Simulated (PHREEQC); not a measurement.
PHREEQC input (ion-association model, phreeqc.dat):

```
SOLUTION 1
  temp 25
  units mol/kgw
  pH 7 charge
  N(5) 0.011
  B 0.21
  C(4) 1 CO2(g) -3.5
END
```

Output:

```
Initial solution 1.

-----------------------------Solution composition------------------------------

	Elements           Molality       Moles

	B                 2.100e-01   2.100e-01
	C(4)              1.073e-05   1.073e-05  Equilibrium with CO2(g)
	N(5)              1.100e-02   1.100e-02

----------------------------Description of solution----------------------------

                                       pH  =   1.999      Charge balance
                                       pe  =   4.000
    Specific Conductance (µS/cm,  25°C)  = 4301
                        Density (g/cm³)  =   1.00212
                               Volume (L)  =   1.01153
                        Activity of water  =   0.996
                 Ionic strength (mol/kgw)  =   1.100e-02
                       Mass of water (kg)  =   1.000e+00
                 Total alkalinity (eq/kg)  =  -1.100e-02
                       Total CO2 (mol/kg)  =   1.073e-05
                       Temperature (°C)  =  25.00
                  Electrical balance (eq)  =   7.359e-13
 Percent error, 100*(Cat-|An|)/(Cat+|An|)  =   0.00
                               Iterations  =  18
                                  Total H  = 1.116534e+02
                                  Total O  = 5.616924e+01

----------------------------Distribution of species----------------------------

                                               Log       Log       Log    mole V
   Species          Molality    Activity  Molality  Activity     Gamma  cm³/mol

   H+              1.100e-02   1.001e-02    -1.959    -1.999    -0.041      0.00
   OH-             1.124e-12   1.007e-12   -11.949   -11.997    -0.048     -4.03
   H2O             5.551e+01   9.961e-01     1.744    -0.002     0.000     18.07
B             2.100e-01
   H3BO3           2.100e-01   2.105e-01    -0.678    -0.677     0.001     39.23
   H2BO3-          1.347e-08   1.210e-08    -7.871    -7.917    -0.047     (0)
C(4)          1.073e-05
   CO2             1.073e-05   1.076e-05    -4.969    -4.968     0.001     34.43
   HCO3-           5.282e-10   4.761e-10    -9.277    -9.322    -0.045     24.78
   (CO2)2          2.120e-12   2.125e-12   -11.674   -11.673     0.001     68.87
   CO3-2           3.378e-18   2.230e-18   -17.471   -17.652    -0.180     -4.99
H(0)          1.416e-15
   H2              7.080e-16   7.098e-16   -15.150   -15.149     0.001     28.61
N(5)          1.100e-02
   NO3-            1.100e-02   9.838e-03    -1.959    -2.007    -0.048     29.56
O(0)          0.000e+00
   O2              0.000e+00   0.000e+00   -62.087   -62.086     0.001     30.40

------------------------------Saturation indices-------------------------------

  Phase               SI** log IAP   log K(298 K,   1 atm)

  CO2(g)           -3.50     -4.97   -1.47  CO2	 Pressure   0.0 atm, phi 1.000
  H2(g)           -12.05    -15.15   -3.10  H2
  H2O(g)           -1.50     -0.00    1.50  H2O
  O2(g)           -59.19    -62.09   -2.89  O2

**For a gas, SI = log10(fugacity). Fugacity = pressure * phi / 1 atm.
  For ideal gases, phi = 1.
```

This is a speciation only: nothing precipitates in the calculation. Complexes and solids missing from the database can't appear. Rows of some solids may be left out of the saturation table. The pe isn't typed and stays at its default of 4, so the indices of metals, sulfur and redox gases mean little.
